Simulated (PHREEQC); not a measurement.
Part of a PHREEQC output (ion-association model, wateq4f.dat) (species under 1e-09 mol/kgw left out):

```
Initial solution 1.

-----------------------------Solution composition------------------------------

	Elements           Molality       Moles

	Al                8.300e-03   8.300e-03
	Br                4.400e-03   4.400e-03
	Cl                2.536e-02   2.536e-02
	Mn(2)             1.500e-02   1.500e-02
	Ni                2.300e-04   2.300e-04
	S(6)              1.500e-02   1.500e-02

----------------------------Description of solution----------------------------

                                       pH  =   2.511      Charge balance
                                       pe  =   4.000
                        Activity of water  =   0.999
                 Ionic strength (mol/kgw)  =   7.030e-02
                       Mass of water (kg)  =   1.000e+00
                 Total alkalinity (eq/kg)  =  -4.400e-03
                       Temperature (°C)  =  10.00
                  Electrical balance (eq)  =   2.845e-16
 Percent error, 100*(Cat-|An|)/(Cat+|An|)  =   0.00
                               Iterations  =  12
                                  Total H  = 1.110168e+02
                                  Total O  = 5.556622e+01

----------------------------Distribution of species----------------------------

                                               Log       Log       Log    mole V
   Species          Molality    Activity  Molality  Activity     Gamma  cm³/mol

   H+              3.659e-03   3.084e-03    -2.437    -2.511    -0.074      0.00
   H2O             5.551e+01   9.989e-01     1.744    -0.000     0.000     18.02
Al            8.300e-03
   AlSO4+          5.126e-03   4.118e-03    -2.290    -2.385    -0.095     (0)
   Al+3            2.765e-03   5.937e-04    -2.558    -3.226    -0.668     (0)
   Al(SO4)2-       4.055e-04   3.258e-04    -3.392    -3.487    -0.095     (0)
   AlHSO4+2        2.416e-06   1.018e-06    -5.617    -5.992    -0.375     (0)
   AlOH+2          1.597e-06   6.970e-07    -5.797    -6.157    -0.360     (0)
Br            4.400e-03
   Br-             4.399e-03   3.544e-03    -2.357    -2.450    -0.094     (0)
   NiBr+           1.102e-06   8.879e-07    -5.958    -6.052    -0.094     (0)
Cl            2.536e-02
   Cl-             2.479e-02   1.968e-02    -1.606    -1.706    -0.100     (0)
   MnCl+           5.559e-04   4.496e-04    -3.255    -3.347    -0.092     (0)
   NiCl+           4.861e-06   3.916e-06    -5.313    -5.407    -0.094     (0)
   MnCl2           3.800e-06   3.862e-06    -5.420    -5.413     0.007     (0)
   NiCl2           2.753e-07   2.798e-07    -6.560    -6.553     0.007     (0)
   MnCl3-          2.588e-08   2.093e-08    -7.587    -7.679    -0.092     (0)
Mn(2)         1.500e-02
   Mn+2            1.249e-02   5.608e-03    -1.904    -2.251    -0.348     (0)
   MnSO4           1.954e-03   1.986e-03    -2.709    -2.702     0.007     (0)
   MnCl+           5.559e-04   4.496e-04    -3.255    -3.347    -0.092     (0)
   MnCl2           3.800e-06   3.862e-06    -5.420    -5.413     0.007     (0)
   MnCl3-          2.588e-08   2.093e-08    -7.587    -7.679    -0.092     (0)
Ni            2.300e-04
   Ni+2            1.880e-04   7.923e-05    -3.726    -4.101    -0.375     (0)
   NiSO4           3.572e-05   3.630e-05    -4.447    -4.440     0.007     (0)
   NiCl+           4.861e-06   3.916e-06    -5.313    -5.407    -0.094     (0)
   NiBr+           1.102e-06   8.879e-07    -5.958    -6.052    -0.094     (0)
   NiCl2           2.753e-07   2.798e-07    -6.560    -6.553     0.007     (0)
   Ni(SO4)2-2      1.427e-08   6.011e-09    -7.846    -8.221    -0.375     (0)
S(6)          1.500e-02
   SO4-2           6.331e-03   2.692e-03    -2.199    -2.570    -0.371     (0)
   AlSO4+          5.126e-03   4.118e-03    -2.290    -2.385    -0.095     (0)
   MnSO4           1.954e-03   1.986e-03    -2.709    -2.702     0.007     (0)
   HSO4-           7.399e-04   5.945e-04    -3.131    -3.226    -0.095     (0)
   Al(SO4)2-       4.055e-04   3.258e-04    -3.392    -3.487    -0.095     (0)
   NiSO4           3.572e-05   3.630e-05    -4.447    -4.440     0.007     (0)
   AlHSO4+2        2.416e-06   1.018e-06    -5.617    -5.992    -0.375     (0)
   Ni(SO4)2-2      1.427e-08   6.011e-09    -7.846    -8.221    -0.375     (0)

------------------------------Saturation indices-------------------------------

  Phase               SI** log IAP   log K(283 K,   1 atm)

  Al(OH)3(a)       -7.52      4.30   11.83  Al(OH)3
  Basaluminite    -13.07      9.63   22.70  Al4(OH)10SO4
  Birnessite      -27.81     15.79   43.60  MnO2
  Boehmite         -5.37      4.31    9.68  AlOOH
  Bunsenite       -12.46      0.92   13.38  NiO
  Diaspore         -3.53      4.31    7.84  AlOOH
  Gibbsite         -4.69      4.30    9.00  Al(OH)3
  H2(g)           -13.02    -16.10   -3.08  H2
  H2O(g)           -1.92     -0.00    1.92  H2O
  Hausmannite     -43.61     21.33   64.94  Mn3O4
  Jurbanite        -0.06     -3.29   -3.23  AlOHSO4
  Manganite       -16.06      9.28   25.34  MnOOH
  MnCl2:4H2O       -7.70     -5.67    2.04  MnCl2:4H2O
  MnSO4            -8.09     -4.82    3.27  MnSO4
  Morenosite       -4.20     -6.67   -2.47  NiSO4:7H2O
  Ni(OH)2          -8.70      0.92    9.62  Ni(OH)2
  Ni4(OH)6SO4     -35.91     -3.91   32.00  Ni4(OH)6SO4
  Nsutite         -26.77     15.79   42.56  MnO2
  O2(g)           -62.51    -65.27   -2.77  O2
  Pyrochroite     -12.43      2.77   15.20  Mn(OH)2
  Pyrolusite      -28.12     15.79   43.91  MnO2
  Retgersite       -4.59     -6.67   -2.08  NiSO4:6H2O

**For a gas, SI = log10(fugacity). Fugacity = pressure * phi / 1 atm.
  For ideal gases, phi = 1.
```

**Question.** What share of the Al does its main species hold, and what mean charge does dissolved Al carry?

**Answer.** AlSO4+ holds 62 % of the Al; over all its species the charge per Al is 1.57.

No solid was allowed to form. At this temperature some constants are extrapolated from 25 °C, and those without enthalpy data are left unchanged. Rows of some solids may be left out of the saturation table. The pe isn't typed and stays at its default of 4, so the indices of metals, sulfur and redox gases mean little. Solids whose constants lack an enthalpy keep their 25 °C log K in the table.
